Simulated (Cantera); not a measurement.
A perfectly stirred reactor is fed with C2H6 : O2 : N2 = 0.012 : 0.0042 : 0.42 (molar parts), equivalence ratio 10, at 101000 Pa; it is held at 1000 K, and followed from long to short residence time.

Model: GRI-Mech 3.0 (53 species, 325 reactions), integrated in Cantera. GRI-Mech 3.0 stops at C3 and has no aromatics, soot or wall deposition, so with more carbon than oxygen in the feed, carbon stays in small species such as C2H2 where larger ones or solid carbon would form.

Problem. Predict: x(C2H6) at τ = 0.820 s; x(O2) at τ = 0.820 s; x(CH2CO) at τ = 0.820 s; x(CO2) at τ = 0.820 s; x(C2H6) at τ = 80.0 ms; x(O2) at τ = 80.0 ms; x(CH2CO) at τ = 80.0 ms.

Solution. 
| Quantity | Value |
|---|---|
| x(C2H6) at τ = 0.820 s | 0.00693 |
| x(O2) at τ = 0.820 s | 0.000748 |
| x(CH2CO) at τ = 0.820 s | 0.000330 |
| x(CO2) at τ = 0.820 s | 0.000606 |
| x(C2H6) at τ = 80.0 ms | 0.0275 |
| x(O2) at τ = 80.0 ms | 0.00961 |
| x(CH2CO) at τ = 80.0 ms | 4.01e-9 |
